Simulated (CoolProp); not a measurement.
A single-stage vapour-compression cycle with the fluid: evaporating at 270.15 K (dew point), condensing at 307.15 K (bubble point), superheat 0 K, subcooling 0 K, compressor efficiency 0.8, no pressure losses. The same conditions are run with several fluids, on thermodynamics alone (safety and materials aside).

Model: reference Helmholtz-energy equation of state of each fluid (cis-2-butene: Lemmon 2005; R142b: Lemmon 2006; R1234ze(E): Thol 2016; R1123: Akasaka 2020; R407C: Lemmon 2003; hydrogen sulfide: Lemmon 2006), in CoolProp. Blends and air are pseudo-pure fits.

```json
[
 {"fluid": "cis-2-butene", "cooling COP": "5.14", "pressure ratio": "3.63", "discharge temperature (K)": "320.7", "refrigerating effect (kJ/kg)": "339", "volumetric capacity (kJ/m³)": "682"},
 {"fluid": "R142b", "cooling COP": "5.04", "pressure ratio": "3.42", "discharge temperature (K)": "317.7", "refrigerating effect (kJ/kg)": "172", "volumetric capacity (kJ/m³)": "___"},
 {"fluid": "R1234ze(E)", "cooling COP": "4.80", "pressure ratio": "3.35", "discharge temperature (K)": "311.2", "refrigerating effect (kJ/kg)": "136", "volumetric capacity (kJ/m³)": "1430"},
 {"fluid": "R1123", "cooling COP": "4.17", "pressure ratio": "2.65", "discharge temperature (K)": "321.7", "refrigerating effect (kJ/kg)": "116", "volumetric capacity (kJ/m³)": "5090"},
 {"fluid": "R407C", "cooling COP": "4.00", "pressure ratio": "3.64", "discharge temperature (K)": "___", "refrigerating effect (kJ/kg)": "___", "volumetric capacity (kJ/m³)": "___"},
 {"fluid": "hydrogen sulfide", "cooling COP": "___", "pressure ratio": "2.65", "discharge temperature (K)": "___", "refrigerating effect (kJ/kg)": "387", "volumetric capacity (kJ/m³)": "6220"}
]
```

Q: Complete the blanks.

A: 
- R142b, volumetric capacity (kJ/m³): 1040
- R407C, discharge temperature (K): 331.5
- R407C, refrigerating effect (kJ/kg): 157
- R407C, volumetric capacity (kJ/m³): 2790
- hydrogen sulfide, cooling COP: 4.83
- hydrogen sulfide, discharge temperature (K): 359.1
